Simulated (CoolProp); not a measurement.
Vapour-liquid equilibrium of R125 (1) + CF3OCH3 (HFE-143m) (2) at 287 K; x and y are mole fractions of (1).

Model: multi-fluid Helmholtz-energy mixture model, Lemmon 2005 and Akasaka 2012; pair parameters Bell 2016, in CoolProp.

Task: Give the bubble pressure and the first vapour's composition at x = 0.2, 0.65, 0.8. Is there an azeotrope?

Result: x = 0.2: 5.151 bar, y = 0.344; x = 0.65: 7.849 bar, y = 0.796; x = 0.8: 8.814 bar, y = 0.893. No azeotrope shows between x = 0.05 and 0.95.

Pair parameters are fitted to limited data, so mixtures are less certain than the pure fluids.
